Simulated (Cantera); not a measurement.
Feed: 1 mol Al, 0.021 mol H₂O, a varied amount of H₂, at 0.133 bar.

Method: chemical equilibrium by Gibbs-energy minimisation in Cantera with the NASA 1993 tables (ideal gas, pure condensed phases). Candidate condensed phases: Al, Al₂O₃, H₂O; 19 gas species. Mutual solubility and eutectic melting of coexisting phases are not modelled. Gases not in the tables: Al(OH)₃. The numbers say what is thermodynamically allowed, not how fast it happens.

Problem. What condenses at these points (T in K, n(H₂) in mol): (1523, 100); (1623, 56); (2023, 31); (1323, 9.6); (1623, 100); (1823, 9.6)?

Solution. 
```
T (K)  n(H₂) in mol  condensed phases  Al condensed (%)
-----  ------------  ----------------  ----------------
1523            100        Al + Al₂O₃              95.8
1623             56                Al              91.2
2023             31          gas only               0.0
1323            9.6        Al + Al₂O₃             100.0
1623            100                Al              87.6
1823            9.6                Al              87.1
```
